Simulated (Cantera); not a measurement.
Cantera run, input and output.

```python
import numpy as np
import cantera as ct

gas = ct.Solution("gri30.yaml")


def delay(T, t_max=10):
    gas.TPX = T, 101325, {'C2H4': 1, 'O2': 2.14, 'N2': 6.64}
    reactor = ct.IdealGasReactor(gas, clone=False)
    net = ct.ReactorNet([reactor])
    net.rtol, net.atol = 1e-8, 1e-16
    while net.time < t_max:
        t_old, T_old = net.time, reactor.T
        net.step()
        if reactor.T > T + 400:  # ignition: a rise of 400 K
            return t_old + (T + 400 - T_old) / (reactor.T - T_old) * (net.time - t_old)
    return np.nan


taus = []
for T in [1298, 1373, 1448, 1523, 1598, 1673]:
    taus.append(delay(T))
    print(f"T0 = {T:6g} K   tau = {taus[-1]:.4e} s")
```

Result:

```
T0 =   1298 K   tau = 9.3674e-05 s
T0 =   1373 K   tau = 4.9795e-05 s
T0 =   1448 K   tau = 3.1865e-05 s
T0 =   1523 K   tau = 2.2428e-05 s
T0 =   1598 K   tau = 1.6740e-05 s
T0 =   1673 K   tau = 1.3007e-05 s
```

Cantera simulation using GRI-Mech 3.0 (53 species, 325 reactions); the numbers are that mechanism's predictions, not measurements. GRI-Mech 3.0 was tuned for natural gas; its chemistry of ethylene as a main component is partial and can be far from experiment.
